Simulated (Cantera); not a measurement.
Input: 1 mol SiC, 0.41 mol CO₂, a varied amount of N₂, held at 1725 K and 210000 Pa.

Equilibrium computed with Cantera from the NASA thermochemical tables; the gas is ideal and each condensed phase is pure. Candidate condensed phases: C, Si, SiC, SiO₂, Si₂N₂O, Si₃N₄; 34 gas species. Mutual solubility and eutectic melting of coexisting phases are not modelled. The numbers say what is thermodynamically allowed, not how fast it happens.

x: gas mole fraction; n: condensed amount in mol.

```json
[
 {"n(N₂) (mol)": "11", "x N₂": "0.970", "x CO": "0.0296", "x SiO": "2.06e-5", "x CO₂": "2.19e-7", "x C₂N₂": "8.84e-8", "n C(graphite)": "1.09", "n Si₂N₂O(s)": "0.500", "n Si₃N₄(s)": "0"},
 {"n(N₂) (mol)": "20", "x N₂": "0.984", "x CO": "0.0161", "x SiO": "1.51e-5", "x CO₂": "6.54e-8", "x C₂N₂": "8.96e-8", "n C(graphite)": "1.09", "n Si₂N₂O(s)": "0.500", "n Si₃N₄(s)": "0"},
 {"n(N₂) (mol)": "35", "x N₂": "0.991", "x CO": "?", "x SiO": "?", "x CO₂": "?", "x C₂N₂": "9.02e-8", "n C(graphite)": "1.09", "n Si₂N₂O(s)": "0.500", "n Si₃N₄(s)": "0"},
 {"n(N₂) (mol)": "61", "x N₂": "0.995", "x CO": "0.00526", "x SiO": "8.59e-6", "x CO₂": "6.94e-9", "x C₂N₂": "9.06e-8", "n C(graphite)": "1.09", "n Si₂N₂O(s)": "0.500", "n Si₃N₄(s)": "0"},
 {"n(N₂) (mol)": "110", "x N₂": "0.997", "x CO": "?", "x SiO": "?", "x CO₂": "?", "x C₂N₂": "9.08e-8", "n C(graphite)": "1.09", "n Si₂N₂O(s)": "0.500", "n Si₃N₄(s)": "0"},
 {"n(N₂) (mol)": "190", "x N₂": "0.998", "x CO": "0.00168", "x SiO": "4.85e-6", "x CO₂": "7.11e-10", "x C₂N₂": "9.09e-8", "n C(graphite)": "1.09", "n Si₂N₂O(s)": "0.500", "n Si₃N₄(s)": "0"},
 {"n(N₂) (mol)": "340", "x N₂": "0.998", "x CO": "0.00164", "x SiO": "4.78e-6", "x CO₂": "6.71e-10", "x C₂N₂": "9.09e-8", "n C(graphite)": "0.854", "n Si₂N₂O(s)": "0.262", "n Si₃N₄(s)": "0.158"},
 {"n(N₂) (mol)": "590", "x N₂": "0.999", "x CO": "0.00139", "x SiO": "4.05e-6", "x CO₂": "4.82e-10", "x C₂N₂": "9.09e-8", "n C(graphite)": "0.592", "n Si₂N₂O(s)": "0", "n Si₃N₄(s)": "0.333"}
]
```

### Question
Fill in the missing entries.

### Answer

- 110, x CO: 0.00291
- 110, x SiO: 6.38e-6
- 110, x CO₂: 2.13e-9
- 35, x CO: 0.00918
- 35, x SiO: 1.14e-5
- 35, x CO₂: 2.12e-8
